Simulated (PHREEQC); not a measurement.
Part of a PHREEQC output (ion-association model, phreeqc.dat) (species under 1e-09 mol/kgw left out):

```
Initial solution 1.

-----------------------------Solution composition------------------------------

	Elements           Molality       Moles

	F                 7.450e-02   7.450e-02
	N(-3)             6.800e-02   6.800e-02

----------------------------Description of solution----------------------------

                                       pH  =   4.349      Charge balance
                                       pe  =   4.000
    Specific Conductance (µS/cm,  45°C)  = 11086
                        Density (g/cm³)  =   0.99157
                               Volume (L)  =   1.01117
                        Activity of water  =   0.998
                 Ionic strength (mol/kgw)  =   6.805e-02
                       Mass of water (kg)  =   1.000e+00
                 Total alkalinity (eq/kg)  =  -6.500e-03
                       Temperature (°C)  =  45.00
                  Electrical balance (eq)  =  -1.037e-12
 Percent error, 100*(Cat-|An|)/(Cat+|An|)  =  -0.00
                               Iterations  =   7
                                  Total H  = 1.112909e+02
                                  Total O  = 5.550622e+01

----------------------------Distribution of species----------------------------

                                               Log       Log       Log    mole V
   Species          Molality    Activity  Molality  Activity     Gamma  cm³/mol

   H+              5.358e-05   4.481e-05    -4.271    -4.349    -0.078      0.00
   OH-             1.146e-09   8.981e-10    -8.941    -9.047    -0.106     -3.44
   H2O             5.551e+01   9.976e-01     1.744    -0.001     0.000     18.19
F             7.450e-02
   F-              6.662e-02   5.220e-02    -1.176    -1.282    -0.106     -1.15
   HF              5.020e-03   5.099e-03    -2.299    -2.293     0.007     13.21
   HF2-            1.429e-03   1.139e-03    -2.845    -2.944    -0.099     22.84
N(-3)         6.800e-02
   NH4+            6.800e-02   5.236e-02    -1.168    -1.281    -0.114     18.48
   NH3             2.455e-06   2.493e-06    -5.610    -5.603     0.007     24.85

------------------------------Saturation indices-------------------------------

  Phase               SI** log IAP   log K(318 K,   1 atm)

  H2(g)           -16.80    -19.93   -3.13  H2
  H2O(g)           -1.03     -0.00    1.03  H2O
  NH3(g)           -7.01     -5.60    1.41  NH3
  O2(g)           -43.47    -46.48   -3.01  O2

**For a gas, SI = log10(fugacity). Fugacity = pressure * phi / 1 atm.
  For ideal gases, phi = 1.
```

What share of the F does its main species hold, and what mean charge does dissolved F carry?

F- holds 89 % of the F; over all its species the charge per F is -0.91.

No solid was allowed to form. Constants without temperature data keep their 25 °C values here. Rows of some solids may be left out of the saturation table. The pe isn't typed and stays at its default of 4, so the indices of metals, sulfur and redox gases mean little. Solids whose constants lack an enthalpy keep their 25 °C log K in the table.
